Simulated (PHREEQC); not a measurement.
Synthetic water in mg/L, 55 °C, pH 6.38, pe 0.6:

| constituent | mg/L |
|---|---|
| Na | 2440 |
| K | 155 |
| Ca | 1.95 |
| Mg | 278 |
| Cl | 2960 |
| S(6) as SO4 | 2350 |
| Alkalinity as HCO3 | 0.358 |
| Sr | 2.03 |
| Si as SiO2 | 90.1 |
| Mn(2) | 2.47 |

Cl is adjusted to close the charge balance.
Valence states are taken as typed.

Computed with PHREEQC (ion-association model, phreeqc.dat).

### Question
Give the saturation index SI = log(IAP/K) of Celestite (SrSO4), Gypsum (CaSO4:2H2O), Quartz (SiO2), before anything precipitates. Which could form?

### Answer
Celestite -0.73; Gypsum -2.58; Quartz +0.78. Supersaturated: Quartz. (pH 6.38.)

Away from 25 °C the constants follow the database's enthalpies or fits; those with neither stay at their 25 °C values.
